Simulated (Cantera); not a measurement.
**Thermodynamics of titanium nitride, carbide and oxide coatings, feed Ti(OiPr)₄ + NH₃ + H₂**

Charge: 1 mol Ti(OiPr)₄, 8.2 mol NH₃, 110 mol H₂, held at 91000 Pa.

Method: chemical equilibrium by Gibbs-energy minimisation in Cantera with the NASA 1993 tables (ideal gas, pure condensed phases). Candidate condensed phases: C, C₆H₆, C₇H₈, C₈H₁₈, H₂O, Ti, TiC, TiN, TiO, TiO₂, Ti₂O₃, Ti₃O₅, Ti₄O₇; 139 gas species. The feed counts by its element totals alone. TiN, TiC: taken at fixed stoichiometry. Condensed phases not in the tables: Magnéli phases beyond Ti₄O₇, solid solutions among these carbides, nitrides and lower oxides. The numbers say what is thermodynamically allowed, not how fast it happens.

```
T (K)   x H₂     x CH₄    x N₂    x CO       x H     x HCN  n C(graphite)  n TiO₂(rutile)  n Ti₄O₇(s)  n TiN(s)  n TiC(s)
-----  -----  --------  ------  ------  --------  --------  -------------  --------------  ----------  --------  --------
1000   0.886    0.0682  0.0308  0.0113   2.24e-9   8.58e-7           1.43            1.00           0         0         0
1200   0.942    0.0128  0.0291  0.0156   2.01e-7   1.23e-5           8.00               0       0.250         0         0
1400   0.943   0.00350  0.0251  0.0278   4.95e-6   7.63e-5           7.50               0           0      1.00         0
1600   0.942   0.00132  0.0283  0.0277   5.53e-5  0.000334           6.76               0           0         0      1.00
1800   0.942  0.000622  0.0279  0.0277  0.000364  0.000995           6.71               0           0         0      1.00
2000   0.940  0.000341  0.0271  0.0277   0.00165   0.00235           6.38               0           0         0      1.00
2200   0.933  0.000208  0.0258  0.0276   0.00570   0.00468           5.54               0           0         0     1.000
```
x: gas mole fraction; n: condensed amount in mol.

At 1000 K the condensed part is C(graphite) + TiO₂(rutile). At 1200 K the condensed part is C(graphite) + Ti₄O₇(s). At 1400 K the condensed part is C(graphite) + TiN(s). From 1600 K to 2200 K the condensed part is C(graphite) + TiC(s).
